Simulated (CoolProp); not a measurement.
The fluid at 293.15 K and 4.13 MPa is throttled through a valve to 2.46 MPa with no heat exchange. The same conditions are run with several fluids, on thermodynamics alone (safety and materials aside).

Values from CoolProp's reference Helmholtz-energy equation of state of each fluid (R236FA: Pan 2012; CH2F2 (R32): Tillner-Roth 1997; n-perfluorohexane: Gao 2022; R1234ze(Z): Akasaka 2019; propyne: Polt 1992). The equations of Platzer and Polt are older, rougher fits.

| fluid | temperature change (K) | final density (kg/m³) |
|---|---|---|
| R236FA | +0.3 | 1390 |
| CH2F2 (R32) | -0.2 | 988 |
| n-perfluorohexane | +0.5 | 1700 |
| R1234ze(Z) | +0.4 | 1240 |
| propyne | +0.3 | 622 |
